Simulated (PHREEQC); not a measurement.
PHREEQC input (ion-association model, wateq4f.dat):

```
SOLUTION 1
  temp 25
  units mol/kgw
  pH 7 charge
  Cl 0.143
  Cu(2) 0.064
  B 6.2e-05
END
```

Output (species under 1e-08 mol/kgw left out):

```
Initial solution 1.

-----------------------------Solution composition------------------------------

	Elements           Molality       Moles

	B                 6.200e-05   6.200e-05
	Cl                1.430e-01   1.430e-01
	Cu(2)             6.400e-02   6.400e-02

----------------------------Description of solution----------------------------

                                       pH  =   1.921      Charge balance
                                       pe  =   4.000
                        Activity of water  =   0.996
                 Ionic strength (mol/kgw)  =   1.926e-01
                       Mass of water (kg)  =   1.000e+00
                 Total alkalinity (eq/kg)  =  -1.500e-02
                       Temperature (°C)  =  25.00
                  Electrical balance (eq)  =   1.828e-10
 Percent error, 100*(Cat-|An|)/(Cat+|An|)  =   0.00
                               Iterations  =   7
                                  Total H  = 1.110276e+02
                                  Total O  = 5.550640e+01

----------------------------Distribution of species----------------------------

                                               Log       Log       Log    mole V
   Species          Molality    Activity  Molality  Activity     Gamma  cm³/mol

   H+              1.500e-02   1.199e-02    -1.824    -1.921    -0.097      0.00
   H2O             5.551e+01   9.963e-01     1.744    -0.002     0.000     18.07
B             6.200e-05
   H3BO3           6.200e-05   6.481e-05    -4.208    -4.188     0.019     (0)
Cl            1.430e-01
   Cl-             1.357e-01   9.697e-02    -0.867    -1.013    -0.146     (0)
   CuCl+           6.822e-03   4.920e-03    -2.166    -2.308    -0.142     (0)
   CuCl2           2.451e-04   2.562e-04    -3.611    -3.591     0.019     (0)
   CuCl3-          1.222e-07   8.815e-08    -6.913    -7.055    -0.142     (0)
Cu(2)         6.400e-02
   Cu+2            5.693e-02   1.885e-02    -1.245    -1.725    -0.480     (0)
   CuCl+           6.822e-03   4.920e-03    -2.166    -2.308    -0.142     (0)
   CuCl2           2.451e-04   2.562e-04    -3.611    -3.591     0.019     (0)
   CuCl3-          1.222e-07   8.815e-08    -6.913    -7.055    -0.142     (0)
   CuOH+           2.173e-08   1.567e-08    -7.663    -7.805    -0.142     (0)

------------------------------Saturation indices-------------------------------

  Phase               SI** log IAP   log K(298 K,   1 atm)

  Atacamite        -6.04      1.30    7.34  Cu2(OH)3Cl
  Cu(OH)2          -6.53      2.11    8.64  Cu(OH)2
  H2(g)           -11.84    -14.99   -3.15  H2
  H2O(g)           -1.51     -0.00    1.51  H2O
  Melanothallite   -7.48     -3.75    3.73  CuCl2
  O2(g)           -59.51    -62.40   -2.89  O2
  Tenorite         -5.50      2.12    7.62  CuO

**For a gas, SI = log10(fugacity). Fugacity = pressure * phi / 1 atm.
  For ideal gases, phi = 1.
```

This is a speciation only: nothing precipitates in the calculation. Rows of some solids may be left out of the saturation table. The pe isn't typed and stays at its default of 4, so the indices of metals, sulfur and redox gases mean little.
